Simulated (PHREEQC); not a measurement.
Part of a PHREEQC output (ion-association model, phreeqc.dat) (species under 1e-09 mol/kgw left out):

```
Initial solution 1.

-----------------------------Solution composition------------------------------

	Elements           Molality       Moles

	Na                1.000e-01   1.000e-01
	P                 1.800e-02   1.800e-02
	S(6)              2.500e-02   2.500e-02

----------------------------Description of solution----------------------------

                                       pH  =  11.611      Charge balance
                                       pe  =   4.000
    Specific Conductance (µS/cm,  25°C)  = 8633
                        Density (g/cm³)  =   1.00333
                               Volume (L)  =   1.00318
                        Activity of water  =   0.998
                 Ionic strength (mol/kgw)  =   1.519e-01
                       Mass of water (kg)  =   1.000e+00
                 Total alkalinity (eq/kg)  =   3.200e-02
                       Temperature (°C)  =  25.00
                  Electrical balance (eq)  =  -6.559e-10
 Percent error, 100*(Cat-|An|)/(Cat+|An|)  =  -0.00
                               Iterations  =  10
                                  Total H  = 1.110277e+02
                                  Total O  = 5.568387e+01

----------------------------Distribution of species----------------------------

                                               Log       Log       Log    mole V
   Species          Molality    Activity  Molality  Activity     Gamma  cm³/mol

   OH-             5.651e-03   4.120e-03    -2.248    -2.385    -0.137     -3.61
   H2O             5.551e+01   9.975e-01     1.744    -0.001     0.000     18.07
Na            1.000e-01
   Na+             9.608e-02   7.320e-02    -1.017    -1.135    -0.118     -1.00
   NaSO4-          3.361e-03   2.564e-03    -2.474    -2.591    -0.118     17.00
   NaHPO4-         5.572e-04   4.251e-04    -3.254    -3.372    -0.118     44.41
P             1.800e-02
   HPO4-2          9.093e-03   2.978e-03    -2.041    -2.526    -0.485      8.06
   PO4-3           8.349e-03   5.478e-04    -2.078    -3.261    -1.183    -20.35
   NaHPO4-         5.572e-04   4.251e-04    -3.254    -3.372    -0.118     44.41
   H2PO4-          1.541e-07   1.176e-07    -6.812    -6.930    -0.118     33.72
S(6)          2.500e-02
   SO4-2           2.164e-02   6.989e-03    -1.665    -2.156    -0.491     15.86
   NaSO4-          3.361e-03   2.564e-03    -2.474    -2.591    -0.118     17.00

------------------------------Saturation indices-------------------------------

  Phase               SI** log IAP   log K(298 K,   1 atm)

  H2(g)           -31.27    -34.37   -3.10  H2
  H2O(g)           -1.50     -0.00    1.50  H2O
  O2(g)           -20.75    -23.64   -2.89  O2

**For a gas, SI = log10(fugacity). Fugacity = pressure * phi / 1 atm.
  For ideal gases, phi = 1.
```

Q: What share of the P does its main species hold, and what mean charge does dissolved P carry?

A: HPO4-2 holds 51 % of the P; over all its species the charge per P is -2.43.

No solid was allowed to form. Species that the database lacks are ignored. Rows of some solids may be left out of the saturation table. The pe isn't typed and stays at its default of 4, so the indices of metals, sulfur and redox gases mean little.
